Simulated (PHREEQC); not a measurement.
# Acid rinse or clean

Dissolve 0.0044 mol/kgw HBr and 0.056 mol/kgw MgCl2 at 25 °C. Closed to the air; pH follows from the charge balance.

Computed with PHREEQC (ion-association model, wateq4f.dat).

Each row changes one thing in this solution. Precipitation was switched off in this run.

```csv
case,pH,MgOH+ (mol/kgw),SI of Brucite (Mg(OH)2)
as made,2.45,2.64e-11,-13.64
temperature from 25 to 50 °C,___,2.06e-10,-12.12
HBr left out,6.53,3.18e-7,___
MgCl2 from 0.056 to 0.028 mol/kgw,___,1.44e-11,-13.90
HBr from 0.0044 to 0.0022 mol/kgw,2.75,5.28e-11,-13.04
0.039 mol/kgw H2S added,2.45,2.64e-11,-13.64
```

Some entries are withheld; supply them.


- temperature from 25 to 50 °C, pH: 2.46
- HBr left out, SI of Brucite (Mg(OH)2): -5.48
- MgCl2 from 0.056 to 0.028 mol/kgw, pH: 2.44

At this temperature some constants are extrapolated from 25 °C, and those without enthalpy data are left unchanged. The polysulfide entries of wateq4f.dat were taken out for this run.
